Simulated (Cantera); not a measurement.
Predominance diagram of Cu at 327 °C against the partial pressures of O2 and F2 (log10, bar). Cantera with NASA thermochemical tables; ideal gases at 1 bar, condensed phases pure. Candidates: Cu(s), CuF2(s), CuO(s), Cu2O(s). Only these pure phases compete in this equilibrium. 

Which phase is stable at these pairs, and which metal-bearing vapour leads over it? (-15.4, -13.2); (-17.1, -2.6); (-5.1, -15.9); (-6.9, -31.7); (-1.7, 0); (-5.1, -5.3); (-3.4, -18.5)


```
log p(O2)  log p(F2)    phase  chief vapour  log p (bar)
---------  ---------  -------  ------------  -----------
-15.4          -13.2  CuF2(s)          CuF2        -14.0
-17.1           -2.6  CuF2(s)          CuF2        -14.0
-5.1           -15.9  CuF2(s)          CuF2        -14.0
-6.9           -31.7  CuF2(s)          CuF2        -14.0
-1.7               0  CuF2(s)          CuF2        -14.0
-5.1            -5.3  CuF2(s)          CuF2        -14.0
-3.4           -18.5  CuF2(s)          CuF2        -14.0
```
